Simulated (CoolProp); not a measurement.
A single-stage vapour-compression cycle with the fluid: evaporating at 271.15 K (dew point), condensing at 300.15 K (bubble point), superheat 10 K, subcooling 0 K, compressor efficiency 0.8, no pressure losses. The same conditions are run with several fluids, on thermodynamics alone (safety and materials aside).

Values from CoolProp's reference Helmholtz-energy equation of state of each fluid (isobutane: Bücker 2006; R21: Platzer 1990; R123: Younglove 1994; CF3OCH3 (HFE-143m): Akasaka 2012; the fluoroketone C6F12O (FK-5-1-12): McLinden 2015; R1336mzz(Z): McLinden 2020). The equations of Platzer and Polt are older, rougher fits.

```tsv
fluid	cooling COP	pressure ratio	discharge temperature (K)	refrigerating effect (kJ/kg)	volumetric capacity (kJ/m³)
isobutane	6.64	2.54	312.8	304	1160
R21	6.78	2.99	337.7	221	650
R123	6.81	3.30	317.8	160	316
CF3OCH3 (HFE-143m)	6.51	2.55	315.7	168	1850
the fluoroketone C6F12O (FK-5-1-12)	6.28	3.92	300.2	78.8	121
R1336mzz(Z)	6.72	3.54	310.3	154	246
```

The compression ends wet for: the fluoroketone C6F12O (FK-5-1-12).
